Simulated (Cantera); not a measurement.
## Adiabatic ignition

An adiabatic, constant-pressure homogeneous reactor starts with 6.28 % C₂H₄, 19.6 % O₂, 74.1 % N₂, at 1275 K and 1.00 bar.

Cantera simulation using GRI-Mech 3.0 (53 species, 325 reactions); the numbers are that mechanism's predictions, not measurements. GRI-Mech 3.0 was tuned for natural gas; its chemistry of ethylene as a main component is partial and can be far from experiment.

| t (s) | T (K) | x C₂H₄ | x O₂ | x CO | x H₂ | x NO₂ | x NO | x OH |
|---|---|---|---|---|---|---|---|---|
| 4.00e-6 | 1275 | 0.0628 | 0.196 | 2.47e-11 | 2.43e-8 | <1e-12 | <1e-12 | 3.62e-12 |
| 1.34e-5 | 1275 | 0.0628 | 0.196 | 3.79e-10 | 8.15e-8 | <1e-12 | <1e-12 | 2.57e-11 |
| 4.47e-5 | 1275 | 0.0628 | 0.196 | 3.51e-8 | 2.87e-7 | <1e-12 | <1e-12 | 1.59e-9 |
| 0.000150 | 2281 | <1e-12 | 0.0451 | 0.0787 | 0.0140 | 3.37e-9 | 2.45e-5 | 0.0178 |
| 0.000500 | 2682 | <1e-12 | 0.0308 | 0.0512 | 0.0107 | 2.96e-7 | 0.00125 | 0.0179 |
| 0.00167 | 2728 | <1e-12 | 0.0276 | 0.0485 | 0.00985 | 1.48e-6 | 0.00572 | 0.0167 |
| 0.00560 | 2721 | <1e-12 | 0.0257 | 0.0487 | 0.00995 | 2.60e-6 | 0.0104 | 0.0161 |
| 0.0187 | 2721 | <1e-12 | 0.0255 | 0.0487 | 0.00996 | 2.72e-6 | 0.0109 | 0.0161 |
| 0.0626 | 2721 | <1e-12 | 0.0255 | 0.0487 | 0.00996 | 2.72e-6 | 0.0109 | 0.0161 |
| 0.209 | 2721 | <1e-12 | 0.0255 | 0.0487 | 0.00996 | 2.72e-6 | 0.0109 | 0.0161 |
| 0.700 | 2721 | <1e-12 | 0.0255 | 0.0487 | 0.00996 | 2.72e-6 | 0.0109 | 0.0161 |
x: mole fraction; the columns are a selection and need not sum to one.

| Property | Result |
|---|---|
| time of steepest temperature rise | 0.141 ms |
| temperature at 0.700 s | 2721 K |
| equilibrium temperature | 2721 K |
| x(C₂H₄) at 0.700 s | <1e-12 (gas-phase equilibrium <1e-12) |
| x(O₂) at 0.700 s | 0.0255 (gas-phase equilibrium 0.0255) |
| x(CO) at 0.700 s | 0.0487 (gas-phase equilibrium 0.0487) |
